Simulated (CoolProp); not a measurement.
n-dodecane at 412.98 K and 0.00795 MPa is throttled through a valve to 0.00332 MPa with no heat exchange. Each further row changes one setting.

The numbers come from the reference Helmholtz-energy equation of state, Lemmon 2004 in CoolProp. It is a short technical equation, of lower accuracy than the large ones.

| case | temperature change (K) | final density (kg/m³) |
|---|---|---|
| as stated | -0.2 | 0.165 |
| outlet pressure 0.000996 MPa | -0.3 | 0.0495 |
| outlet pressure 0.00432 MPa | -0.2 | 0.216 |
